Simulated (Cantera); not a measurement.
An isothermal, constant-pressure homogeneous reactor starts with CH₄ : CO₂ : H₂ = 1 : 1.4 : 0.18 (molar parts), at 1700 K and 13.8 atm. Integrator tolerance rtol = 1e-08.

Cantera simulation using GRI-Mech 3.0 (53 species, 325 reactions); the numbers are that mechanism's predictions, not measurements. The pressure lies above the range GRI-Mech 3.0 was tuned for (to about 10 atm).

Problem. What does this change do: temperature 1700 to 1423 K?

Solution. 
```csv
quantity,before,after
x(CH₄) at 2.00 s,0.0121 (gas-phase equilibrium 5.50e-5),0.157 (gas-phase equilibrium 0.00137)
x(CO₂) at 2.00 s,0.0282 (gas-phase equilibrium 0.0230),0.243 (gas-phase equilibrium 0.0306)
x(H₂) at 2.00 s,0.388 (gas-phase equilibrium 0.411),0.0888 (gas-phase equilibrium 0.416)
x(H₂O₂) at 2.00 s,<1e-12 (gas-phase equilibrium <1e-12),<1e-12 (gas-phase equilibrium <1e-12)
x(C₂H) at 2.00 s,2.71e-10 (gas-phase equilibrium <1e-12),2.89e-10 (gas-phase equilibrium <1e-12)
x(CH₂) at 2.00 s,1.05e-9 (gas-phase equilibrium 4.40e-12),2.63e-10 (gas-phase equilibrium <1e-12)
x(CH₂CO) at 2.00 s,1.31e-6 (gas-phase equilibrium 5.18e-9),2.54e-5 (gas-phase equilibrium 1.59e-8)
```
